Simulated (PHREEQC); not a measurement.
Part of a PHREEQC output (ion-association model, wateq4f.dat) (species under 1e-09 mol/kgw left out):

```
Initial solution 1.

-----------------------------Solution composition------------------------------

	Elements           Molality       Moles

	B                 1.100e-02   1.100e-02
	Cu(2)             5.500e-03   5.500e-03
	F                 4.400e-02   4.400e-02
	Na                8.600e-03   8.600e-03
	S(6)              4.420e-03   4.420e-03

----------------------------Description of solution----------------------------

                                       pH  =   3.034      Charge balance
                                       pe  =   4.000
                        Activity of water  =   0.999
                 Ionic strength (mol/kgw)  =   2.590e-02
                       Mass of water (kg)  =   1.000e+00
                 Total alkalinity (eq/kg)  =  -3.324e-02
                       Temperature (°C)  =  60.00
                  Electrical balance (eq)  =   2.320e-11
 Percent error, 100*(Cat-|An|)/(Cat+|An|)  =   0.00
                               Iterations  =   9
                                  Total H  = 1.110282e+02
                                  Total O  = 5.553164e+01

----------------------------Distribution of species----------------------------

                                               Log       Log       Log    mole V
   Species          Molality    Activity  Molality  Activity     Gamma  cm³/mol

   H+              1.060e-03   9.252e-04    -2.975    -3.034    -0.059      0.00
   H2O             5.551e+01   9.993e-01     1.744    -0.000     0.000     18.32
B             1.100e-02
   BF4-            7.610e-03   6.367e-03    -2.119    -2.196    -0.077     (0)
   H3BO3           1.845e-03   1.856e-03    -2.734    -2.731     0.003     (0)
   BF3OH-          8.876e-04   7.427e-04    -3.052    -3.129    -0.077     (0)
   BF2(OH)2-       6.548e-04   5.478e-04    -3.184    -3.261    -0.077     (0)
   BF(OH)3-        2.904e-06   2.429e-06    -5.537    -5.614    -0.077     (0)
   H2BO3-          2.444e-09   2.044e-09    -8.612    -8.689    -0.077     (0)
Cu(2)         5.500e-03
   Cu+2            4.390e-03   2.382e-03    -2.357    -2.623    -0.266     (0)
   CuSO4           9.482e-04   9.539e-04    -3.023    -3.021     0.003     (0)
   CuF+            1.613e-04   1.368e-04    -3.792    -3.864    -0.071     (0)
   CuOH+           3.039e-08   2.573e-08    -7.517    -7.590    -0.072     (0)
   Cu2(OH)2+2      1.254e-08   6.493e-09    -7.902    -8.188    -0.286     (0)
F             4.400e-02
   BF4-            7.610e-03   6.367e-03    -2.119    -2.196    -0.077     (0)
   HF              6.391e-03   6.429e-03    -2.194    -2.192     0.003     (0)
   F-              2.808e-03   2.369e-03    -2.552    -2.625    -0.074     (0)
   BF3OH-          8.876e-04   7.427e-04    -3.052    -3.129    -0.077     (0)
   BF2(OH)2-       6.548e-04   5.478e-04    -3.184    -3.261    -0.077     (0)
   CuF+            1.613e-04   1.368e-04    -3.792    -3.864    -0.071     (0)
   HF2-            7.935e-05   6.693e-05    -4.100    -4.174    -0.074     (0)
   H2F2            2.798e-05   2.815e-05    -4.553    -4.551     0.003     (0)
   NaF             9.805e-06   9.863e-06    -5.009    -5.006     0.003     (0)
   BF(OH)3-        2.904e-06   2.429e-06    -5.537    -5.614    -0.077     (0)
Na            8.600e-03
   Na+             8.508e-03   7.236e-03    -2.070    -2.140    -0.070     (0)
   NaSO4-          8.175e-05   6.989e-05    -4.088    -4.156    -0.068     (0)
   NaF             9.805e-06   9.863e-06    -5.009    -5.006     0.003     (0)
S(6)          4.420e-03
   SO4-2           2.996e-03   1.580e-03    -2.523    -2.801    -0.278     (0)
   CuSO4           9.482e-04   9.539e-04    -3.023    -3.021     0.003     (0)
   HSO4-           3.938e-04   3.346e-04    -3.405    -3.475    -0.071     (0)
   NaSO4-          8.175e-05   6.989e-05    -4.088    -4.156    -0.068     (0)

------------------------------Saturation indices-------------------------------

  Phase               SI** log IAP   log K(333 K,   1 atm)

  Antlerite        -6.83      1.46    8.29  Cu3(OH)4SO4
  Brochantite     -10.43      4.91   15.34  Cu4(OH)6SO4
  Chalcanthite     -2.90     -5.43   -2.53  CuSO4:5H2O
  Cu(OH)2          -4.02      3.44    7.47  Cu(OH)2
  CuF2             -6.23     -7.87   -1.65  CuF2
  CuF2:2H2O        -3.04     -7.87   -4.83  CuF2:2H2O
  CuOCuSO4        -10.77     -1.98    8.79  CuO:CuSO4
  CuSO4            -7.04     -5.42    1.61  CuSO4
  H2(g)           -14.07    -17.35   -3.29  H2
  H2O(g)           -0.70     -0.00    0.70  H2O
  Langite          -8.83      4.91   13.74  Cu4(OH)6SO4:H2O
  Mirabilite       -7.43     -7.09    0.35  Na2SO4:10H2O
  O2(g)           -44.50    -47.57   -3.06  O2
  Tenorite         -3.00      3.44    6.45  CuO
  Thenardite       -6.86     -7.08   -0.22  Na2SO4

**For a gas, SI = log10(fugacity). Fugacity = pressure * phi / 1 atm.
  For ideal gases, phi = 1.
```

Task: What share of the S does its main species hold, and what mean charge does dissolved S carry?

Result: SO4-2 holds 68 % of the S; over all its species the charge per S is -1.46.

Precipitation was switched off in this run. Species that the database lacks are ignored. Constants without temperature data keep their 25 °C values here. Real BF4- forms and hydrolyses slowly; the run takes it at equilibrium. Rows of some solids may be left out of the saturation table. The pe isn't typed and stays at its default of 4, so the indices of metals, sulfur and redox gases mean little. Solids whose constants lack an enthalpy keep their 25 °C log K in the table.
